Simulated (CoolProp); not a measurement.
The fluid at 240.48 K and 14 MPa is throttled through a valve to 1.35 MPa with no heat exchange. The same conditions are run with several fluids, on thermodynamics alone (safety and materials aside).

Values from CoolProp's reference Helmholtz-energy equation of state of each fluid (C2F6 (R116): Lemmon 2006; hydrogen sulfide: Lemmon 2006; 1-butene: Lemmon 2005; n-heptane: Span 2003; R1224YDZ: Akasaka 2023).

Question: Rank C2F6 (R116), hydrogen sulfide, 1-butene, n-heptane, R1224YDZ by temperature change (K), highest first.

Answer: n-heptane (+6.2), 1-butene (+5.8), R1224YDZ (+5.0), hydrogen sulfide (+3.6), C2F6 (R116) (+1.5)

```json
[
 {"fluid": "C2F6 (R116)", "final density (kg/m³)": "1370"},
 {"fluid": "hydrogen sulfide", "final density (kg/m³)": "893"},
 {"fluid": "1-butene", "final density (kg/m³)": "650"},
 {"fluid": "n-heptane", "final density (kg/m³)": "723"},
 {"fluid": "R1224YDZ", "final density (kg/m³)": "1500"}
]
```
